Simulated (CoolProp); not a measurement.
A single-stage vapour-compression cycle with the fluid: evaporating at 232.15 K (dew point), condensing at 269.15 K (bubble point), superheat 10 K, subcooling 2 K, compressor efficiency 0.85, no pressure losses. The same conditions are run with several fluids, on thermodynamics alone (safety and materials aside).

The numbers come from the reference Helmholtz-energy equation of state of each fluid (isobutene: Lemmon 2005; CH2F2 (R32): Tillner-Roth 1997; R404A: Lemmon 2003; sulfur hexafluoride: Guder 2009; n-butane: Bücker 2006; CHF3 (R23): Penoncello 2003) in CoolProp. Blends and air are pseudo-pure fits.

```tsv
fluid	cooling COP	pressure ratio	discharge temperature (K)	refrigerating effect (kJ/kg)	volumetric capacity (kJ/m³)
isobutene	4.76	5.34	295.9	360	217
CH2F2 (R32)	4.47	4.21	335.1	321	1480
R404A	4.45	4.29	293.2	159	1010
sulfur hexafluoride	4.29	3.41	282.9	80.4	2070
n-butane	4.77	5.57	291.8	356	165
CHF3 (R23)	4.08	3.28	310.2	157	4230
```
